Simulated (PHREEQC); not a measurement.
Part of a PHREEQC output (ion-association model, wateq4f.dat) (species under 1e-09 mol/kgw left out):

```
Initial solution 1.

-----------------------------Solution composition------------------------------

	Elements           Molality       Moles

	C(4)              6.700e-02   6.700e-02
	Cl                9.000e-02   9.000e-02
	K                 6.700e-02   6.700e-02
	N(-3)             4.200e-03   4.200e-03
	Na                9.000e-02   9.000e-02

----------------------------Description of solution----------------------------

                                       pH  =   8.584      Charge balance
                                       pe  =   4.000
                        Activity of water  =   0.995
                 Ionic strength (mol/kgw)  =   1.601e-01
                       Mass of water (kg)  =   1.000e+00
                 Total alkalinity (eq/kg)  =   7.120e-02
                       Total CO2 (mol/kg)  =   6.700e-02
                       Temperature (°C)  =  25.00
                  Electrical balance (eq)  =  -1.144e-11
 Percent error, 100*(Cat-|An|)/(Cat+|An|)  =  -0.00
                               Iterations  =   6
                                  Total H  = 1.110915e+02
                                  Total O  = 5.570696e+01

----------------------------Distribution of species----------------------------

                                               Log       Log       Log    mole V
   Species          Molality    Activity  Molality  Activity     Gamma  cm³/mol

   OH-             5.274e-06   3.822e-06    -5.278    -5.418    -0.140     (0)
   H+              3.231e-09   2.605e-09    -8.491    -8.584    -0.093      0.00
   H2O             5.551e+01   9.946e-01     1.744    -0.002     0.000     18.07
C(4)          6.700e-02
   HCO3-           6.122e-02   4.651e-02    -1.213    -1.332    -0.119     (0)
   CO3-2           2.514e-03   8.372e-04    -2.600    -3.077    -0.477     (0)
   NaHCO3          1.657e-03   1.719e-03    -2.781    -2.765     0.016     (0)
   NaCO3-          1.349e-03   1.025e-03    -2.870    -2.989    -0.119     (0)
   CO2             2.639e-04   2.739e-04    -3.578    -3.562     0.016     (0)
Cl            9.000e-02
   Cl-             9.000e-02   6.559e-02    -1.046    -1.183    -0.137     (0)
K             6.700e-02
   K+              6.700e-02   4.883e-02    -1.174    -1.311    -0.137     (0)
N(-3)         4.200e-03
   NH4+            3.604e-03   2.726e-03    -2.443    -2.565    -0.121     (0)
   NH3             5.963e-04   5.963e-04    -3.225    -3.225     0.000     (0)
Na            9.000e-02
   Na+             8.699e-02   6.573e-02    -1.061    -1.182    -0.122     (0)
   NaHCO3          1.657e-03   1.719e-03    -2.781    -2.765     0.016     (0)
   NaCO3-          1.349e-03   1.025e-03    -2.870    -2.989    -0.119     (0)

------------------------------Saturation indices-------------------------------

  Phase               SI** log IAP   log K(298 K,   1 atm)

  CO2(g)           -2.09     -3.56   -1.47  CO2
  H2(g)           -25.17    -28.32   -3.15  H2
  H2O(g)           -1.51     -0.00    1.51  H2O
  Halite           -3.95     -2.37    1.58  NaCl
  Nahcolite        -1.97     -2.51   -0.55  NaHCO3
  Natron           -4.15     -5.46   -1.31  Na2CO3:10H2O
  NH3(g)           -4.99     -3.22    1.77  NH3
  O2(g)           -32.86    -35.75   -2.89  O2
  Thermonatrite    -5.57     -5.44    0.12  Na2CO3:H2O
  Trona            -7.17     -7.96   -0.80  NaHCO3:Na2CO3:2H2O

**For a gas, SI = log10(fugacity). Fugacity = pressure * phi / 1 atm.
  For ideal gases, phi = 1.
```

Task: What share of the Na does its main species hold, and what mean charge does dissolved Na carry?

Result: Na+ holds 97 % of the Na; over all its species the charge per Na is 0.95.

This is a speciation only: nothing precipitates in the calculation. Species that the database lacks are ignored. Rows of some solids may be left out of the saturation table. The pe isn't typed and stays at its default of 4, so the indices of metals, sulfur and redox gases mean little.
